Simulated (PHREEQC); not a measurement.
A made-up water analysis in mg/kgw, 42 °C, pH 6.43:

```tsv
constituent	mg/kgw
Na	6070
K	556
Ca	348
Mg	303
Cl	9360
S(6) as SO4	3030
Alkalinity as HCO3	1.54
Li	1.98
Sr	307
```

Valence states are taken as typed.

The numbers come from PHREEQC with the Pitzer model, pitzer.dat.

```yaml
ionic_strength: 0.384 mol/kgw
activity_of_water: 0.990
specific_conductance: 41400 µS/cm
density: 1.006 g/cm³
osmotic_coefficient: 0.886
charge_balance_error: 0.1 %
```

| species | molality | activity | log γ |
|---|---|---|---|
| Cl- | 0.264 | 0.176 | -0.176 |
| Na+ | 0.264 | 0.186 | -0.151 |
| SO4-2 | 0.0315 | 0.00433 | -0.862 |
| K+ | 0.0142 | 0.00962 | -0.170 |
| Mg+2 | 0.0125 | 0.00285 | -0.640 |
| Ca+2 | 0.00868 | 0.00177 | -0.691 |
| Sr+2 | 0.00350 | 0.000732 | -0.680 |
| Li+ | 0.000285 | 0.000211 | -0.131 |
| HCO3- | 2.59e-5 | 1.76e-5 | -0.167 |
| CO2 | 1.20e-5 | 1.27e-5 | 0.024 |
| H+ | 5.08e-7 | 3.72e-7 | -0.136 |
| HSO4- | 3.75e-7 | 2.49e-7 | -0.177 |
| OH- | 1.46e-7 | 8.89e-8 | -0.216 |
| MgOH+ | 5.61e-8 | 4.81e-8 | -0.067 |
| CO3-2 | 1.94e-8 | 2.85e-9 | -0.833 |

Precipitation was switched off in this run. Saturation is exceeded, for instance for Celestite; the values hold only as long as no solid forms. Species that the database lacks are ignored. Constants without temperature data keep their 25 °C values here.
